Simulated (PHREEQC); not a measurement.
Part of a PHREEQC output (ion-association model, wateq4f.dat) (species under 1e-09 mol/kgw left out):

```
Initial solution 1.

-----------------------------Solution composition------------------------------

	Elements           Molality       Moles

	Cl                5.000e-04   5.000e-04
	K                 5.000e-04   5.000e-04
	S(6)              2.650e-01   2.650e-01
	Zn                5.000e-03   5.000e-03

----------------------------Description of solution----------------------------

                                       pH  =   0.650      Charge balance
                                       pe  =   4.000
                        Activity of water  =   0.991
                 Ionic strength (mol/kgw)  =   3.287e-01
                       Mass of water (kg)  =   1.000e+00
                 Total alkalinity (eq/kg)  =  -5.200e-01
                       Temperature (°C)  =  25.00
                  Electrical balance (eq)  =   3.753e-12
 Percent error, 100*(Cat-|An|)/(Cat+|An|)  =   0.00
                               Iterations  =  10
                                  Total H  = 1.115324e+02
                                  Total O  = 5.656622e+01

----------------------------Distribution of species----------------------------

                                               Log       Log       Log    mole V
   Species          Molality    Activity  Molality  Activity     Gamma  cm³/mol

   H+              2.877e-01   2.241e-01    -0.541    -0.650    -0.109      0.00
   H2O             5.551e+01   9.905e-01     1.744    -0.004     0.000     18.07
Cl            5.000e-04
   Cl-             4.988e-04   3.362e-04    -3.302    -3.473    -0.171     (0)
   ZnCl+           1.204e-06   8.203e-07    -5.919    -6.086    -0.167     (0)
K             5.000e-04
   K+              4.767e-04   3.213e-04    -3.322    -3.493    -0.171     (0)
   KSO4-           2.334e-05   1.672e-05    -4.632    -4.777    -0.145     (0)
S(6)          2.650e-01
   HSO4-           2.323e-01   1.614e-01    -0.634    -0.792    -0.158     (0)
   SO4-2           3.056e-02   7.406e-03    -1.515    -2.130    -0.616     (0)
   ZnSO4           1.459e-03   1.574e-03    -2.836    -2.803     0.033     (0)
   Zn(SO4)2-2      3.302e-04   9.473e-05    -3.481    -4.024    -0.542     (0)
   KSO4-           2.334e-05   1.672e-05    -4.632    -4.777    -0.145     (0)
Zn            5.000e-03
   Zn+2            3.210e-03   9.064e-04    -2.494    -3.043    -0.549     (0)
   ZnSO4           1.459e-03   1.574e-03    -2.836    -2.803     0.033     (0)
   Zn(SO4)2-2      3.302e-04   9.473e-05    -3.481    -4.024    -0.542     (0)
   ZnCl+           1.204e-06   8.203e-07    -5.919    -6.086    -0.167     (0)

------------------------------Saturation indices-------------------------------

  Phase               SI** log IAP   log K(298 K,   1 atm)

  Bianchite        -3.43     -5.20   -1.76  ZnSO4:6H2O
  Goslarite        -3.24     -5.20   -1.96  ZnSO4:7H2O
  H2(g)            -9.30    -12.45   -3.15  H2
  H2O(g)           -1.51     -0.00    1.51  H2O
  O2(g)           -64.60    -67.49   -2.89  O2
  Zincite(c)      -12.89     -1.75   11.14  ZnO
  Zincosite        -8.18     -5.17    3.01  ZnSO4
  Zn(OH)2-a       -14.20     -1.75   12.45  Zn(OH)2
  Zn(OH)2-b       -13.50     -1.75   11.75  Zn(OH)2
  Zn(OH)2-c       -13.95     -1.75   12.20  Zn(OH)2
  Zn(OH)2-e       -13.25     -1.75   11.50  Zn(OH)2
  Zn(OH)2-g       -13.46     -1.75   11.71  Zn(OH)2
  Zn2(OH)2SO4     -14.42     -6.92    7.50  Zn2(OH)2SO4
  Zn2(OH)3Cl      -22.82     -7.62   15.20  Zn2(OH)3Cl
  Zn3O(SO4)2      -31.11    -12.09   19.02  ZnO:2ZnSO4
  Zn4(OH)6SO4     -38.83    -10.43   28.40  Zn4(OH)6SO4
  Zn5(OH)8Cl2     -55.50    -17.00   38.50  Zn5(OH)8Cl2
  ZnCl2           -17.02     -9.99    7.03  ZnCl2
  ZnMetal         -36.80    -11.04   25.76  Zn
  ZnO(a)          -13.06     -1.75   11.31  ZnO
  ZnSO4:H2O        -4.61     -5.18   -0.57  ZnSO4:H2O

**For a gas, SI = log10(fugacity). Fugacity = pressure * phi / 1 atm.
  For ideal gases, phi = 1.
```

Task: What share of the Zn does its main species hold, and what mean charge does dissolved Zn carry?

Result: Zn+2 holds 64 % of the Zn; over all its species the charge per Zn is 1.15.

No solid was allowed to form. Species that the database lacks are ignored. Rows of some solids may be left out of the saturation table. The pe isn't typed and stays at its default of 4, so the indices of metals, sulfur and redox gases mean little.
